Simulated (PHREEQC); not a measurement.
Part of a PHREEQC output (ion-association model, phreeqc.dat) (species under 1e-09 mol/kgw left out):

```
Initial solution 1.

-----------------------------Solution composition------------------------------

	Elements           Molality       Moles

	Cl                3.200e-02   3.200e-02
	Li                1.460e-03   1.460e-03
	Mn(2)             6.800e-02   6.800e-02
	S(6)              6.873e-02   6.873e-02

----------------------------Description of solution----------------------------

                                       pH  =   1.881      Charge balance
                                       pe  =   4.000
    Specific Conductance (µS/cm,  25°C)  = 12971
                        Density (g/cm³)  =   1.00710
                               Volume (L)  =   1.00439
                        Activity of water  =   0.997
                 Ionic strength (mol/kgw)  =   1.797e-01
                       Mass of water (kg)  =   1.000e+00
                 Total alkalinity (eq/kg)  =  -3.200e-02
                       Temperature (°C)  =  25.00
                  Electrical balance (eq)  =   6.772e-15
 Percent error, 100*(Cat-|An|)/(Cat+|An|)  =   0.00
                               Iterations  =   9
                                  Total H  = 1.110444e+02
                                  Total O  = 5.578114e+01

----------------------------Distribution of species----------------------------

                                               Log       Log       Log    mole V
   Species          Molality    Activity  Molality  Activity     Gamma  cm³/mol

   H+              1.640e-02   1.315e-02    -1.785    -1.881    -0.096      0.00
   H2O             5.551e+01   9.972e-01     1.744    -0.001     0.000     18.07
Cl            3.200e-02
   Cl-             3.023e-02   2.187e-02    -1.520    -1.660    -0.141     18.44
   MnCl+           1.749e-03   1.305e-03    -2.757    -2.885    -0.127     -2.88
   MnCl2           1.195e-05   1.245e-05    -4.923    -4.905     0.018     85.89
   MnCl3-          1.006e-07   7.501e-08    -6.997    -7.125    -0.127     44.17
Li            1.460e-03
   Li+             1.403e-03   1.069e-03    -2.853    -2.971    -0.118     -1.05
   LiSO4-          5.741e-05   4.281e-05    -4.241    -4.368    -0.127     (0)
Mn(2)         6.800e-02
   Mn+2            4.333e-02   1.464e-02    -1.363    -1.834    -0.471    -17.64
   MnSO4           2.291e-02   2.388e-02    -1.640    -1.622     0.018     22.54
   MnCl+           1.749e-03   1.305e-03    -2.757    -2.885    -0.127     -2.88
   MnCl2           1.195e-05   1.245e-05    -4.923    -4.905     0.018     85.89
   MnCl3-          1.006e-07   7.501e-08    -6.997    -7.125    -0.127     44.17
S(6)          6.873e-02
   SO4-2           3.016e-02   9.170e-03    -1.521    -2.038    -0.517     15.99
   MnSO4           2.291e-02   2.388e-02    -1.640    -1.622     0.018     22.54
   HSO4-           1.560e-02   1.172e-02    -1.807    -1.931    -0.124     40.63
   LiSO4-          5.741e-05   4.281e-05    -4.241    -4.368    -0.127     (0)

------------------------------Saturation indices-------------------------------

  Phase               SI** log IAP   log K(298 K,   1 atm)

  H2(g)           -11.81    -14.91   -3.10  H2
  H2O(g)           -1.50     -0.00    1.50  H2O
  Hausmannite     -43.49     17.54   61.03  Mn3O4
  Manganite       -17.53      7.81   25.34  MnOOH
  O2(g)           -59.67    -62.56   -2.89  O2
  Pyrochroite     -13.27      1.93   15.20  Mn(OH)2
  Pyrolusite      -27.69     13.69   41.38  MnO2:H2O

**For a gas, SI = log10(fugacity). Fugacity = pressure * phi / 1 atm.
  For ideal gases, phi = 1.
```

### Question
What share of the Mn does its main species hold, and what mean charge does dissolved Mn carry?

### Answer
Mn+2 holds 64 % of the Mn; over all its species the charge per Mn is 1.30.

No solid was allowed to form. Rows of some solids may be left out of the saturation table. The pe isn't typed and stays at its default of 4, so the indices of metals, sulfur and redox gases mean little.
